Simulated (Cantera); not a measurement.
Standard-state values (1 bar) from the NASA 1993 polynomials, evaluated with Cantera. Values are per mole of reaction as written; species without (g) are pure solids or liquids, kept so even where they would boil at 1 bar.

5 O₃(g) + 9 Ti → 3 Ti₃O₅

```tsv
T (K)	ΔH° (kJ)	ΔS° (J/K)	ΔG° (kJ)	log10 K	condensed phases
1998	?	?	?	?	Ti(l), Ti₃O₅(s)
2098	-7564.6	-701.7	-6092.5	151.68	Ti(l), Ti₃O₅(l)
2198	-7562.5	-700.7	-6022.4	143.12	Ti(l), Ti₃O₅(l)
2298	?	?	?	?	Ti(l), Ti₃O₅(l)
2398	?	?	?	?	Ti(l), Ti₃O₅(l)
2498	-7563.1	-700.9	-5812.2	121.53	Ti(l), Ti₃O₅(l)
```

Question: Some entries are withheld; supply them.

Answer: 
- 1998, ΔH° (kJ): -8081.5
- 1998, ΔS° (J/K): -953.8
- 1998, ΔG° (kJ): -6175.8
- 1998, log10 K: 161.45
- 2298, ΔH° (kJ): -7561.5
- 2298, ΔS° (J/K): -700.3
- 2298, ΔG° (kJ): -5952.3
- 2298, log10 K: 135.30
- 2398, ΔH° (kJ): -7561.7
- 2398, ΔS° (J/K): -700.3
- 2398, ΔG° (kJ): -5882.3
- 2398, log10 K: 128.13
